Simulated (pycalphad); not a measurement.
CALPHAD calculation (pycalphad, COST 507 light-alloy database (1999)), 1 atm. No gas phase is included, though pure Mg would boil below 1377 °C. These are 1990s assessments: newer ones move some temperatures and phases. Not assessed as a whole: an extrapolation from subsystems, which can miss ternary compounds. Kinetics are ignored, which matters at the lower temperatures.

### Question
How does the equilibrium phase assembly of Mg-0.45Si-0.41Al-2.49Mn (at.%) change on cooling from 1377 °C to 77 °C?

### Answer
| T (°C) | phases above | phases below |
|---|---|---|
| 961.5 | LIQUID | CUB_A13 + LIQUID |
| 674.6 | CUB_A13 + LIQUID | CUB_A13 + LIQUID + MN5SI3 |
| 647.7 | CUB_A13 + LIQUID + MN5SI3 | CUB_A13 + HCP_A3 + LIQUID + MN5SI3 |
| 646.4 | CUB_A13 + HCP_A3 + LIQUID + MN5SI3 | CUB_A13 + HCP_A3 + MN5SI3 |
| 336.4 | CUB_A13 + HCP_A3 + MN5SI3 | CUB_A13 + HCP_A3 + MN3SI + MN5SI3 |
Changes were sought between steps of 25 K, so a narrower field can be missed.

Database names, with the compositions (at.%) that they take in these runs: MN5SI3: Mn 62 Si 37; MN3SI: Mn 75 Si 25. HCP_A3 is hcp; CUB_A13 is β-Mn.
